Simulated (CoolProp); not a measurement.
1-butene at 293.15 K and 1.95 MPa is throttled through a valve to 0.745 MPa with no heat exchange. Each further row changes one setting.

Values from CoolProp's reference Helmholtz-energy equation of state, Lemmon 2005. It is a short technical equation, of lower accuracy than the large ones.

| case | temperature change (K) | final phase | final density (kg/m³) |
|---|---|---|---|
| as stated | +0.4 | liquid | 595 |
| outlet pressure 0.224 MPa | -4.0 | two-phase, vapour fraction 0.028 | 153 |
| outlet pressure 0.969 MPa | +0.3 | liquid | 595 |
